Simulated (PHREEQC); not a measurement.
0.056 g of hydrous ferric oxide (600 m²/g; 0.2 weak and 0.005 strong sites per Fe, Dzombak-Morel constants, diffuse double layer) in 1 kg of water with 0.1 mol/kgw of an inert sodium salt and 0.091 mmol/kgw NaAsO2, 0.00064 mmol/kgw PbCl2 and 0.00077 mmol/kgw Na2HAsO4, at 25 °C; the pH is set by adding NaOH or the inert anion's acid. No oxygen is let in. CO2 from the air is kept out. Nothing may precipitate in this run.

Base run: PHREEQC, ion-association model, wateq4f.dat. Each further column changes one thing. The table gives As sorbed (%).

```tsv
pH	base	no electrostatic term (-no_edl)	background salt from 0.1 to 0.01 mol/kgw	oxide from 0.056 to 0.28 g/kgw	3.3e-05 mol/kgw H3BO3 added
3	25.7	?	53.2	70.0	25.7
3.38	37.0	0.3	63.4	83.3	37.0
4.12	58.2	2.1	?	?	58.2
4.5	67.0	?	81.1	97.0	67.0
4.88	74.0	10.5	84.1	97.9	74.0
5.62	82.7	34.1	87.3	98.7	82.7
6	85.3	?	88.2	?	85.3
6.38	87.0	65.4	88.8	99.0	87.0
7.12	88.8	83.6	89.3	99.1	88.8
7.5	89.2	87.5	89.3	99.1	89.2
7.88	89.2	89.0	89.1	99.0	89.2
8.62	86.9	?	87.2	98.7	86.9
9	83.1	77.3	84.1	98.2	83.1
```

Task: What belongs in the gaps?

Result: 
- 3, no electrostatic term (-no_edl): 0.1
- 4.12, background salt from 0.1 to 0.01 mol/kgw: 76.9
- 4.12, oxide from 0.056 to 0.28 g/kgw: 95.0
- 4.5, no electrostatic term (-no_edl): 4.9
- 6, no electrostatic term (-no_edl): 50.4
- 6, oxide from 0.056 to 0.28 g/kgw: 98.9
- 8.62, no electrostatic term (-no_edl): 85.4

The database has no arsenate complexes of Pb. The oxide is taken as insoluble; below pH 4 it would dissolve.
